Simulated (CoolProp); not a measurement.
A single-stage vapour-compression cycle with the fluid: evaporating at 263.15 K (dew point), condensing at 327.15 K (bubble point), superheat 2 K, subcooling 2 K, compressor efficiency 0.85, no pressure losses. The same conditions are run with several fluids, on thermodynamics alone (safety and materials aside).

Values from CoolProp's reference Helmholtz-energy equation of state of each fluid (isobutane: Bücker 2006; n-perfluoropentane: Gao 2022; R1132(E): Akasaka 2024; vinyl chloride: Thol 2022; 1-butene: Lemmon 2005; R507A: Lemmon 2003). Blends and air are pseudo-pure fits.

Rank isobutane, n-perfluoropentane, R1132(E), vinyl chloride, 1-butene, R507A by cooling COP, highest first.

vinyl chloride (2.81), 1-butene (2.66), isobutane (2.51), R1132(E) (2.22), R507A (1.95), n-perfluoropentane (1.83)

```tsv
fluid	pressure ratio	discharge temperature (K)	refrigerating effect (kJ/kg)	volumetric capacity (kJ/m³)
isobutane	6.96	329.4	217	647
n-perfluoropentane	12.6	327.2	38.3	93.2
R1132(E)	5.57	360.7	147	2850
vinyl chloride	7.29	377.1	259	898
1-butene	7.52	338.7	256	592
R507A	5.75	340.6	78.1	1790
```

The compression ends wet for: n-perfluoropentane.
